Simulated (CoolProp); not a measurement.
Vapour-liquid equilibrium of R125 (1) + CF3OCH3 (HFE-143m) (2) at 5.88 bar; x and y are mole fractions of (1).

The numbers come from the multi-fluid Helmholtz-energy mixture model, Lemmon 2005 and Akasaka 2012; pair parameters Bell 2016 in CoolProp.

```json
[
 {"x": "0.05", "bubble temperature (°C)": "23.9", "y at the bubble point": "0.094", "dew temperature at overall composition x (°C)": "24.8", "liquid density (mol/L)": "10.92"},
 {"x": "0.2", "bubble temperature (°C)": "18.3", "y at the bubble point": "0.338", "dew temperature at overall composition x (°C)": "21.5", "liquid density (mol/L)": "11.01"},
 {"x": "0.35", "bubble temperature (°C)": "13.1", "y at the bubble point": "0.533", "dew temperature at overall composition x (°C)": "18.0", "liquid density (mol/L)": "11.08"},
 {"x": "0.5", "bubble temperature (°C)": "8.4", "y at the bubble point": "0.687", "dew temperature at overall composition x (°C)": "14.0", "liquid density (mol/L)": "11.13"},
 {"x": "0.65", "bubble temperature (°C)": "4.2", "y at the bubble point": "0.807", "dew temperature at overall composition x (°C)": "9.6", "liquid density (mol/L)": "11.15"},
 {"x": "0.8", "bubble temperature (°C)": "0.4", "y at the bubble point": "0.902", "dew temperature at overall composition x (°C)": "4.4", "liquid density (mol/L)": "11.16"},
 {"x": "0.95", "bubble temperature (°C)": "-3.0", "y at the bubble point": "0.978", "dew temperature at overall composition x (°C)": "-1.7", "liquid density (mol/L)": "11.16"}
]
```

No azeotrope shows between x = 0.05 and 0.95.

Pair parameters are fitted to limited data, so mixtures are less certain than the pure fluids.
